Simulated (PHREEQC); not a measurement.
PHREEQC input (ion-association model, phreeqc.dat):

```
SOLUTION_MASTER_SPECIES
  Tma  Tma+  0  Tma  74.145  # tetramethylammonium, taken as a free cation
SOLUTION_SPECIES
  Tma+ = Tma+
    -log_k 0
    -gamma 4.0 0
SOLUTION 1
  temp 90
  units mol/kgw
  pH 7 charge
  F 0.1677
  Tma 0.0045
  Si 0.0022
  N(-3) 0.0044
END
```

Output (species under 1e-08 mol/kgw left out):

```
Initial solution 1.

-----------------------------Solution composition------------------------------

	Elements           Molality       Moles

	F                 1.677e-01   1.677e-01
	N(-3)             4.400e-03   4.400e-03
	Si                2.200e-03   2.200e-03
	Tma               4.500e-03   4.500e-03

----------------------------Description of solution----------------------------

                                       pH  =   2.321      Charge balance
                                       pe  =   4.000
    Specific Conductance (µS/cm,  90°C)  = 6562
                        Density (g/cm³)  =   0.96692
                               Volume (L)  =   1.03815
                        Activity of water  =   0.997
                 Ionic strength (mol/kgw)  =   1.651e-02
                       Mass of water (kg)  =   1.000e+00
                 Total alkalinity (eq/kg)  =  -1.588e-01
                       Temperature (°C)  =  90.00
                  Electrical balance (eq)  =  -9.832e-12
 Percent error, 100*(Cat-|An|)/(Cat+|An|)  =  -0.00
                               Iterations  =  14
                                  Total H  = 1.111800e+02
                                  Total O  = 5.550622e+01

----------------------------Distribution of species----------------------------

                                               Log       Log       Log    mole V
   Species          Molality    Activity  Molality  Activity     Gamma  cm³/mol

   H+              5.408e-03   4.776e-03    -2.267    -2.321    -0.054      0.00
   H2O             5.551e+01   9.972e-01     1.744    -0.001     0.000     18.66
F             1.677e-01
   HF              1.409e-01   1.415e-01    -0.851    -0.849     0.002     14.03
   F-              6.258e-03   5.386e-03    -2.204    -2.269    -0.065     -3.12
   HF2-            3.649e-03   3.151e-03    -2.438    -2.502    -0.064     22.12
   SiF6-2          2.200e-03   1.246e-03    -2.658    -2.904    -0.247     41.82
N(-3)         4.400e-03
   NH4+            4.400e-03   3.764e-03    -2.357    -2.424    -0.068     17.74
   NH3             1.877e-08   1.884e-08    -7.726    -7.725     0.002     23.97
Si            2.200e-03
   SiF6-2          2.200e-03   1.246e-03    -2.658    -2.904    -0.247     41.82
Tma           4.500e-03
   Tma+            4.500e-03   3.883e-03    -2.347    -2.411    -0.064     (0)

------------------------------Saturation indices-------------------------------

  Phase               SI** log IAP   log K(363 K,   1 atm)

  Chalcedony       -5.13     -8.06   -2.93  SiO2
  H2(g)           -12.91    -16.02   -3.12  H2
  H2O(g)           -0.17     -0.00    0.16  H2O
  NH3(g)           -8.45     -7.72    0.73  NH3
  O2(g)           -40.00    -43.11   -3.11  O2
  Quartz           -4.86     -8.06   -3.19  SiO2
  SiO2(a)          -5.78     -8.06   -2.27  SiO2

**For a gas, SI = log10(fugacity). Fugacity = pressure * phi / 1 atm.
  For ideal gases, phi = 1.
```

No solid was allowed to form. Species that the database lacks are ignored. (CH3)4N+ isn't in the database: it is added as a free cation with an ion size of 4 Å. At this temperature some constants are extrapolated from 25 °C, and those without enthalpy data are left unchanged. SiF6-2 is the database's only silicon fluoride. Rows of some solids may be left out of the saturation table. The pe isn't typed and stays at its default of 4, so the indices of metals, sulfur and redox gases mean little. The printed conductance leaves out ions that have no diffusion coefficient in the database. Solids whose constants lack an enthalpy keep their 25 °C log K in the table.
